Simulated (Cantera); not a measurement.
A perfectly stirred reactor is fed with C₂H₆ : O₂ : N₂ = 1 : 3.57 : 13.4 (molar parts), equivalence ratio 0.98, at 750 Torr; it is adiabatic with a 775 K inlet, and is followed from long to short residence time, starting on the burning branch (τ in s: 0.021, 0.013, 0.0078, 0.0047, 0.0028, 0.0017, 0.001, 0.00062, 0.00037, 0.00022, 0.00014, 8.1e-05, 4.9e-05).

Computed with Cantera and GRI-Mech 3.0 (53 species, 325 reactions).

Q: What does this change do: pressure from 750 Torr to 3150 Torr?

A: 
| quantity | before | after |
|---|---|---|
| blow-out, bracketed by the residence times tried | burning at 49.0 µs, the shortest tried | burning at 49.0 µs, the shortest tried |
| x(C₂H₆) at τ = 21.0 ms | 3.66e-7 | 1.15e-7 |
| x(O₂) at τ = 21.0 ms | 0.0153 | 0.0112 |
| x(CO₂) at τ = 21.0 ms | 0.0820 | 0.0889 |
| x(N₂O) at τ = 21.0 ms | 2.62e-7 | 5.74e-7 |
| x(CH₃) at τ = 21.0 ms | 2.24e-6 | 9.10e-7 |
| x(C₂H₆) at τ = 1.00 ms | 7.18e-6 | 2.33e-6 |
| x(O₂) at τ = 1.00 ms | 0.0232 | 0.0154 |
| x(CO₂) at τ = 1.00 ms | 0.0699 | 0.0835 |
| x(N₂O) at τ = 1.00 ms | 1.50e-7 | 5.66e-7 |
| x(CH₃) at τ = 1.00 ms | 2.11e-5 | 1.18e-5 |

Q: What does this change do: C2H6 1 to 1.4 parts?

A: 
```
quantity                                                                          before                                   after
------------------------------------------------  --------------------------------------  --------------------------------------
blow-out, bracketed by the residence times tried  burning at 49.0 µs, the shortest tried  burning at 49.0 µs, the shortest tried
x(C₂H₆) at τ = 21.0 ms                                                           3.66e-7                                 6.79e-7
x(O₂) at τ = 21.0 ms                                                              0.0153                                0.000452
x(CO₂) at τ = 21.0 ms                                                             0.0820                                  0.0511
x(N₂O) at τ = 21.0 ms                                                            2.62e-7                                 3.49e-8
x(CH₃) at τ = 21.0 ms                                                            2.24e-6                                 1.25e-5
x(C₂H₆) at τ = 1.00 ms                                                           7.18e-6                                 1.14e-5
x(O₂) at τ = 1.00 ms                                                              0.0232                                 0.00209
x(CO₂) at τ = 1.00 ms                                                             0.0699                                  0.0497
x(N₂O) at τ = 1.00 ms                                                            1.50e-7                                 6.38e-8
x(CH₃) at τ = 1.00 ms                                                            2.11e-5                                0.000101
```
